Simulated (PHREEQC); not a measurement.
Part of a PHREEQC output (ion-association model, wateq4f.dat) (species under 1e-09 mol/kgw left out):

```
Initial solution 1.

-----------------------------Solution composition------------------------------

	Elements           Molality       Moles

	Al                4.000e-04   4.000e-04
	Br                9.900e-05   9.900e-05
	Cl                1.500e-02   1.500e-02
	I                 1.400e-03   1.400e-03
	K                 9.900e-05   9.900e-05
	Li                1.400e-03   1.400e-03
	S(6)              6.000e-04   6.000e-04
	Sr                7.500e-03   7.500e-03

----------------------------Description of solution----------------------------

                                       pH  =   4.561      Charge balance
                                       pe  =   4.000
                        Activity of water  =   1.000
                 Ionic strength (mol/kgw)  =   2.595e-02
                       Mass of water (kg)  =   1.000e+00
                 Total alkalinity (eq/kg)  =   4.453e-13
                       Temperature (°C)  =  13.00
                  Electrical balance (eq)  =   3.358e-12
 Percent error, 100*(Cat-|An|)/(Cat+|An|)  =   0.00
                               Iterations  =   9
                                  Total H  = 1.110125e+02
                                  Total O  = 5.550865e+01

----------------------------Distribution of species----------------------------

                                               Log       Log       Log    mole V
   Species          Molality    Activity  Molality  Activity     Gamma  cm³/mol

   H+              3.119e-05   2.750e-05    -4.506    -4.561    -0.055      0.00
   H2O             5.551e+01   9.996e-01     1.744    -0.000     0.000     18.03
Al            4.000e-04
   Al+3            3.043e-04   9.801e-05    -3.517    -4.009    -0.492     (0)
   AlSO4+          6.525e-05   5.616e-05    -4.185    -4.251    -0.065     (0)
   AlOH+2          2.831e-05   1.588e-05    -4.548    -4.799    -0.251     (0)
   Al(OH)2+        1.695e-06   1.467e-06    -5.771    -5.834    -0.063     (0)
   Al(SO4)2-       4.149e-07   3.571e-07    -6.382    -6.447    -0.065     (0)
   Al(OH)3         2.993e-09   3.011e-09    -8.524    -8.521     0.003     (0)
Br            9.900e-05
   Br-             9.900e-05   8.514e-05    -4.004    -4.070    -0.065     (0)
Cl            1.500e-02
   Cl-             1.500e-02   1.284e-02    -1.824    -1.892    -0.068     (0)
I             1.400e-03
   I-              1.400e-03   1.204e-03    -2.854    -2.919    -0.065     (0)
K             9.900e-05
   K+              9.888e-05   8.462e-05    -4.005    -4.073    -0.068     (0)
   KSO4-           1.177e-07   1.019e-07    -6.929    -6.992    -0.063     (0)
Li            1.400e-03
   Li+             1.399e-03   1.215e-03    -2.854    -2.916    -0.061     (0)
   LiSO4-          1.309e-06   1.130e-06    -5.883    -5.947    -0.064     (0)
S(6)          6.000e-04
   SO4-2           3.843e-04   2.131e-04    -3.415    -3.671    -0.256     (0)
   SrSO4           1.476e-04   1.485e-04    -3.831    -3.828     0.003     (0)
   AlSO4+          6.525e-05   5.616e-05    -4.185    -4.251    -0.065     (0)
   LiSO4-          1.309e-06   1.130e-06    -5.883    -5.947    -0.064     (0)
   HSO4-           5.164e-07   4.444e-07    -6.287    -6.352    -0.065     (0)
   Al(SO4)2-       4.149e-07   3.571e-07    -6.382    -6.447    -0.065     (0)
   KSO4-           1.177e-07   1.019e-07    -6.929    -6.992    -0.063     (0)
Sr            7.500e-03
   Sr+2            7.352e-03   4.142e-03    -2.134    -2.383    -0.249     (0)
   SrSO4           1.476e-04   1.485e-04    -3.831    -3.828     0.003     (0)

------------------------------Saturation indices-------------------------------

  Phase               SI** log IAP   log K(286 K,   1 atm)

  Al(OH)3(a)       -1.94      9.67   11.61  Al(OH)3
  AlumK           -10.03    -15.43   -5.39  KAl(SO4)2:12H2O
  Alunite           3.78      3.92    0.14  KAl3(SO4)2(OH)6
  Basaluminite      3.20     25.90   22.70  Al4(OH)10SO4
  Boehmite          0.22      9.67    9.45  AlOOH
  Celestite         0.57     -6.05   -6.62  SrSO4
  Diaspore          2.04      9.67    7.64  AlOOH
  Gibbsite          0.86      9.67    8.81  Al(OH)3
  H2(g)           -17.12    -20.22   -3.10  H2
  H2O(g)           -1.83     -0.00    1.83  H2O
  Jurbanite         0.11     -3.12   -3.23  AlOHSO4
  O2(g)           -53.19    -55.98   -2.79  O2

**For a gas, SI = log10(fugacity). Fugacity = pressure * phi / 1 atm.
  For ideal gases, phi = 1.
```

**Question.** What share of the S does its main species hold, and what mean charge does dissolved S carry?

**Answer.** SO4-2 holds 64 % of the S; over all its species the charge per S is -1.18.

No solid was allowed to form. Examples of supersaturated solids here: Celestite, Gibbsite (slow to form). Others may be too. At this temperature some constants are extrapolated from 25 °C, and those without enthalpy data are left unchanged. Rows of some solids may be left out of the saturation table. The pe isn't typed and stays at its default of 4, so the indices of metals, sulfur and redox gases mean little. Solids whose constants lack an enthalpy keep their 25 °C log K in the table.
